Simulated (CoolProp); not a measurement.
The fluid at 298.15 K and 1.09 MPa flows at 24 m/s in a round tube of 50 mm bore and 15 µm roughness, fully developed (64/Re and Nu = 3.66 if laminar; Colebrook and Gnielinski if turbulent). The same conditions are run with several fluids, on thermodynamics alone (safety and materials aside).

Values from CoolProp's reference Helmholtz-energy equation of state of each fluid (CHF3 (R23): Penoncello 2003; normal hydrogen: Leachman 2009; nitrogen: Span 2000; CF4 (R14): Platzer 1990). The equations of Platzer and Polt are older, rougher fits.

**Question.** Rank CHF3 (R23), normal hydrogen, nitrogen, CF4 (R14) by Reynolds number, highest first.

**Answer.** CF4 (R14) (2720000), CHF3 (R23) (2690000), nitrogen (825000), normal hydrogen (119000)

| fluid | Darcy friction factor | pressure drop (Pa/m) | heat-transfer coefficient (W/(m² K)) | mass flow (kg/h) |
|---|---|---|---|---|
| CHF3 (R23) | 0.0152 | 2960 | 1370 | 5720 |
| normal hydrogen | 0.0190 | 96.3 | 828 | 149 |
| nitrogen | 0.0158 | 1120 | 694 | 2090 |
| CF4 (R14) | 0.0152 | 3530 | 1450 | 6840 |

Transport values come from each fluid's own correlations; those of CF4 (R14) are estimates that may be off by 10 % or more.
